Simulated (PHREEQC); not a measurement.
Part of a PHREEQC output (ion-association model, wateq4f.dat) (species under 1e-09 mol/kgw left out):

```
Initial solution 1.

-----------------------------Solution composition------------------------------

	Elements           Molality       Moles

	F                 2.200e-01   2.200e-01
	K                 3.900e-05   3.900e-05
	S(6)              3.600e-02   3.600e-02
	Si                7.700e-07   7.700e-07

----------------------------Description of solution----------------------------

                                       pH  =   1.410      Charge balance
                                       pe  =   4.000
                        Activity of water  =   0.995
                 Ionic strength (mol/kgw)  =   5.281e-02
                       Mass of water (kg)  =   1.000e+00
                 Total alkalinity (eq/kg)  =  -2.920e-01
                       Temperature (°C)  =  57.00
                  Electrical balance (eq)  =  -2.122e-16
 Percent error, 100*(Cat-|An|)/(Cat+|An|)  =  -0.00
                               Iterations  =  19
                                  Total H  = 1.113044e+02
                                  Total O  = 5.565022e+01

----------------------------Distribution of species----------------------------

                                               Log       Log       Log    mole V
   Species          Molality    Activity  Molality  Activity     Gamma  cm³/mol

   H+              4.613e-02   3.892e-02    -1.336    -1.410    -0.074      0.00
   H2O             5.551e+01   9.953e-01     1.744    -0.002     0.000     18.30
F             2.200e-01
   HF              1.700e-01   1.721e-01    -0.769    -0.764     0.005     (0)
   H2F2            2.249e-02   2.276e-02    -1.648    -1.643     0.005     (0)
   F-              2.007e-03   1.601e-03    -2.697    -2.796    -0.098     (0)
   HF2-            1.515e-03   1.208e-03    -2.820    -2.918    -0.098     (0)
   SiF6-2          7.700e-07   3.359e-07    -6.114    -6.474    -0.360     (0)
K             3.900e-05
   K+              3.776e-05   3.017e-05    -4.423    -4.520    -0.097     (0)
   KSO4-           1.239e-06   1.012e-06    -5.907    -5.995    -0.088     (0)
S(6)          3.600e-02
   HSO4-           2.936e-02   2.372e-02    -1.532    -1.625    -0.093     (0)
   SO4-2           6.640e-03   2.882e-03    -2.178    -2.540    -0.362     (0)
   KSO4-           1.239e-06   1.012e-06    -5.907    -5.995    -0.088     (0)
Si            7.700e-07
   SiF6-2          7.700e-07   3.359e-07    -6.114    -6.474    -0.360     (0)

------------------------------Saturation indices-------------------------------

  Phase               SI** log IAP   log K(330 K,   1 atm)

  Chalcedony       -9.87    -13.09   -3.22  SiO2
  Cristobalite     -9.89    -13.09   -3.20  SiO2
  H2(g)           -10.82    -14.09   -3.27  H2
  H2O(g)           -0.76     -0.00    0.76  H2O
  O2(g)           -51.81    -54.87   -3.06  O2
  Quartz           -9.54    -13.09   -3.55  SiO2
  Silicagel       -10.39    -13.09   -2.70  SiO2
  SiO2(a)         -10.62    -13.09   -2.47  SiO2

**For a gas, SI = log10(fugacity). Fugacity = pressure * phi / 1 atm.
  For ideal gases, phi = 1.
```

### Question
What share of the K does its main species hold, and what mean charge does dissolved K carry?

### Answer
K+ holds 97 % of the K; over all its species the charge per K is 0.94.

This is a speciation only: nothing precipitates in the calculation. wateq4f.dat counts part of the HF as a dimer, H2F2, which phreeqc.dat doesn't know; its constant is uncertain. Away from 25 °C the constants follow the database's enthalpies or fits; those with neither stay at their 25 °C values. SiF6-2 is the database's only silicon fluoride. Rows of some solids may be left out of the saturation table. The pe isn't typed and stays at its default of 4, so the indices of metals, sulfur and redox gases mean little. Solids whose constants lack an enthalpy keep their 25 °C log K in the table.
